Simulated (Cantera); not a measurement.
A closed system holds: 1 mol SF₆, 1.6 mol H₂O, 0.083 mol H₂, at 850 K and 2.70 bar.

Method: chemical equilibrium by Gibbs-energy minimisation in Cantera with the NASA 1993 tables (ideal gas, pure condensed phases). Candidate condensed phases: H₂O, H₂SO₄, S; 43 gas species. The tables' values for SOF₂ are old estimates; treat these amounts as uncertain. The numbers say what is thermodynamically allowed, not how fast it happens.

Base state: HF 0.771, SO₂F₂ 0.178, SF₆ 0.0325, SOF₂ 0.0112, SF₄ 0.00772, H₂F₂ 0.000118, SO₂ 0.000101 (mole fractions); condensed: gas only.

Problem. What changes in the equilibrium state with this change: SF₆ replaced by CS₂?

Solution. 
```
species   before    after
-------  -------  -------
H₂S        <1e-9    0.605
CO₂            0    0.221
COS            0    0.105
HF         0.771        0
SO₂F₂      0.178        0
CO             0   0.0332
SF₆       0.0325        0
H₂O        <1e-9   0.0135
CS₂            0   0.0119
SOF₂      0.0112        0
SF₄      0.00772        0
H₂         <1e-9  0.00617
S₂         <1e-9  0.00430
```
Gases not in the tables: S₃ to S₇. Further candidate phases: C, C₆H₆, C₇H₈, C₈H₁₈.
